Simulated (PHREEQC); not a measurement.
Brine

Dissolve 0.87 mol/kgw KCl, 0.13 mol/kgw SrCl2 and 0.00026 mol/kgw H4SiO4 at 20 °C. Closed to the air; pH follows from the charge balance.

Equilibrium calculation in PHREEQC: Pitzer model, pitzer.dat.

Q: Give the saturation index SI = log(IAP/K) of Sylvite (KCl), SiO2(a) (SiO2), before anything precipitates. Which could form?

A: Sylvite -1.30; SiO2(a) -0.83. All of them are undersaturated. (pH 6.55.)

In brines, pH and single-ion activities rest on the MacInnes convention.
